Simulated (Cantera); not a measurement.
Input (Python, Cantera) and output of one run.

```python
import numpy as np
import cantera as ct

gas_names = """
    H HNO HNO2 HNO3 HO2 H2 H2O H2O2 N NH NH2 NH3 NH2OH NO NO2 NO3 N2 N2H2 N2H4 N2O O OH O2 O3 Ti TiO
    TiO2
""".split()
cond_names = """
    H2O(s) H2O(L) Ti(a) Ti(b) Ti(L) TiN(s) TiN(L) TiO(a) TiO(b) TiO(L) TiO2(ru) TiO2(L) Ti2O3(a)
    Ti2O3(b) Ti2O3(L) Ti3O5(a) Ti3O5(b) Ti3O5(L) Ti4O7(s) Ti4O7(L)
""".split()


# ... load() reads the species with a 1 bar reference pressure and builds the phases ...
atoms = {
    'TiN': {'Ti': 1, 'N': 1},
    'H2O': {'H': 2, 'O': 1},
}
top_T = {}  # K; cautious upper limits of use, not melting points


# ... equilibrate(T, P, feed) seeds the gas with the atoms and calls Mixture.equilibrate('TP', solver="vcs", rtol=1e-11, max_steps=5000) ...
results = []
feed = {'TiN': 1, 'H2O': 0.5}  # mol
P = 10000  # Pa
for T in [1098, 1173, 1248, 1323, 1398, 1473, 1548]:
    mix = equilibrate(T, P, feed)
    results.append((T, P, feed, dict(zip(mix.species_names, mix.species_moles))))

top = {s: max(r[3][s] / sum(r[3][g] for g in gas_names) for r in results) for s in gas_names}
cols = sorted((s for s in top if top[s] > 1e-05), key=lambda s: -top[s])[:8]
seen = [c for c in cond_names if any(r[3].get(c, 0) > 1e-12 for r in results)]
print("log10 of partial pressures in bar; condensed amounts in mol")
print(f"{'T/K':>10s}" + "".join(f"{s[:9]:>10s}" for s in cols + seen))
for T, P, feed, n in results:
    ng = sum(n[g] for g in gas_names)
    print(f"{T:10.4g}" + "".join(f"{np.log10(max(n[s] / ng * P / 1e5, 1e-99)):10.3f}" for s in cols)
          + "".join(f"{n.get(c, 0):10.4g}" for c in seen))
```

Output:

```
log10 of partial pressures in bar; condensed amounts in mol
       T/K        H2        N2       H2O         H       NH3    TiN(s)  Ti3O5(b)  Ti4O7(s)
      1098    -1.109    -1.653    -4.811    -8.161    -5.984    0.7143         0   0.07141
      1173    -1.109    -1.653    -4.684    -7.483    -6.153    0.7144         0   0.07141
      1248    -1.109    -1.653    -4.574    -6.885    -6.303    0.7144         0    0.0714
      1323    -1.114    -1.637    -4.490    -6.357    -6.435    0.7001   0.09996         0
      1398    -1.114    -1.637    -4.419    -5.882    -6.555    0.7001   0.09995         0
      1473    -1.114    -1.637    -4.356    -5.455    -6.662    0.7002   0.09994         0
      1548    -1.114    -1.637    -4.300    -5.069    -6.759    0.7002   0.09993         0
```

Cantera equilibrium calculation (NASA polynomials, part measured and part estimated; ideal gas, pure solids and liquids). Mutual solubility and eutectic melting of coexisting phases are not modelled. TiN: taken at fixed stoichiometry. Condensed phases not in the tables: Magnéli phases beyond Ti4O7.
